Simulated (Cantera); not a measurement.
An isothermal, constant-pressure homogeneous reactor starts with CH4 : H2O = 1 : 4.5 (molar parts), at 1400 K and 120 Torr. Integrator tolerance rtol = 1e-08.

Detailed kinetics in Cantera: GRI-Mech 3.0 (53 species, 325 reactions).

Question: What does this change do: pressure from 120 Torr to 825 Torr?

Answer: 
| quantity | before | after |
|---|---|---|
| x(CH4) at 70.0 s | 0.0352 (gas-phase equilibrium 7.48e-9) | 0.0458 (gas-phase equilibrium 3.53e-7) |
| x(H2O) at 70.0 s | 0.584 (gas-phase equilibrium 0.426) | 0.541 (gas-phase equilibrium 0.426) |
| x(H) at 70.0 s | 6.22e-6 (gas-phase equilibrium 8.13e-6) | 2.60e-6 (gas-phase equilibrium 3.10e-6) |
| x(H2O2) at 70.0 s | <1e-12 (gas-phase equilibrium <1e-12) | <1e-12 (gas-phase equilibrium <1e-12) |
| x(O2) at 70.0 s | 2.08e-12 (gas-phase equilibrium 1.20e-12) | <1e-12 (gas-phase equilibrium <1e-12) |
| x(CH2O) at 70.0 s | 1.63e-7 (gas-phase equilibrium 2.95e-9) | 1.45e-7 (gas-phase equilibrium 2.03e-8) |
| x(H2) at 70.0 s | 0.293 (gas-phase equilibrium 0.441) | 0.319 (gas-phase equilibrium 0.441) |

Question: What does this change do: H2O 4.5 to 37 parts?

Answer: 
| quantity | before | after |
|---|---|---|
| x(CH4) at 70.0 s | 0.0352 (gas-phase equilibrium 7.48e-9) | 0.00589 (gas-phase equilibrium 1.88e-12) |
| x(H2O) at 70.0 s | 0.584 (gas-phase equilibrium 0.426) | 0.904 (gas-phase equilibrium 0.880) |
| x(H) at 70.0 s | 6.22e-6 (gas-phase equilibrium 8.13e-6) | 3.09e-6 (gas-phase equilibrium 3.78e-6) |
| x(H2O2) at 70.0 s | <1e-12 (gas-phase equilibrium <1e-12) | <1e-12 (gas-phase equilibrium <1e-12) |
| x(O2) at 70.0 s | 2.08e-12 (gas-phase equilibrium 1.20e-12) | 1.68e-10 (gas-phase equilibrium 1.10e-10) |
| x(CH2O) at 70.0 s | 1.63e-7 (gas-phase equilibrium 2.95e-9) | 2.41e-7 (gas-phase equilibrium 3.28e-11) |
| x(H2) at 70.0 s | 0.293 (gas-phase equilibrium 0.441) | 0.0710 (gas-phase equilibrium 0.0952) |
